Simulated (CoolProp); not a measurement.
A single-stage vapour-compression cycle with the fluid: evaporating at 328.15 K (dew point), condensing at 365.15 K (bubble point), superheat 0 K, subcooling 5 K, compressor efficiency 0.9, no pressure losses. The same conditions are run with several fluids, on thermodynamics alone (safety and materials aside).

Model: reference Helmholtz-energy equation of state of each fluid (acetone: Lemmon 2006; neopentane: Lemmon 2006; ammonia: Gao 2020; R1336mzz(Z): McLinden 2020; cyclohexane: Zhou 2014; R21: Platzer 1990), in CoolProp. The equations of Platzer and Polt are older, rougher fits.

Q: Rank acetone, neopentane, ammonia, R1336mzz(Z), cyclohexane, R21 by cooling COP, highest first.

A: acetone (7.36), cyclohexane (7.25), R21 (7.09), R1336mzz(Z) (6.68), ammonia (6.57), neopentane (6.40)

```csv
fluid,pressure ratio,discharge temperature (K),refrigerating effect (kJ/kg),volumetric capacity (kJ/m³)
acetone,3.09,374.7,430,941
neopentane,2.35,365.1,192,2340
ammonia,2.31,400.3,851,15300
R1336mzz(Z),2.78,365.2,112,1540
cyclohexane,3.23,365.1,307,421
R21,2.46,378.0,176,3350
```

The compression ends wet for: neopentane; R1336mzz(Z); cyclohexane.
